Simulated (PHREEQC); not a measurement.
0.098 g of hydrous ferric oxide (600 m²/g; 0.2 weak and 0.005 strong sites per Fe, Dzombak-Morel constants, diffuse double layer) in 1 kg of water with 0.05 mol/kgw of an inert sodium salt and 0.23 mmol/kgw CdCl2, 0.00033 mmol/kgw Ag2SO4 and 0.0004 mmol/kgw ZnSO4, at 25 °C; the pH is set by adding NaOH or the inert anion's acid. Oxygen alone is held at its pressure in air (log pO2 = -0.68). No CO2 enters from the air. Precipitation was switched off in this run.

All values are PHREEQC results (ion-association model, wateq4f.dat), not measurements.

```csv
pH,Cd sorbed (%),S sorbed (%),Ag sorbed (%),Zn sorbed (%),surface charge σ (C/m²),surface potential ψ (mV)
3,0.0,99.3,0.0,0.0,0.355,169
3.38,0.0,99.2,0.0,0.0,0.340,167
4.12,0.0,98.6,0.0,0.0,0.280,157
4.5,0.0,97.5,0.1,0.1,0.238,149
4.88,0.1,94.9,0.2,0.4,0.194,138
5.62,1.2,76.0,0.7,4.3,0.120,114
6,2.1,52.5,0.8,7.8,0.091,100
6.38,3.0,26.1,0.6,13.1,0.067,85
7.12,11.6,4.3,0.7,50.7,0.039,60
7.5,22.2,2.3,1.2,70.1,0.034,55
7.88,33.1,1.3,1.9,79.8,0.032,53
8.62,47.1,0.3,3.0,77.4,0.030,50
9,50.1,0.1,3.3,54.8,0.029,49
```

Species that the database lacks are ignored. The oxide is taken as insoluble; below pH 4 it would dissolve.
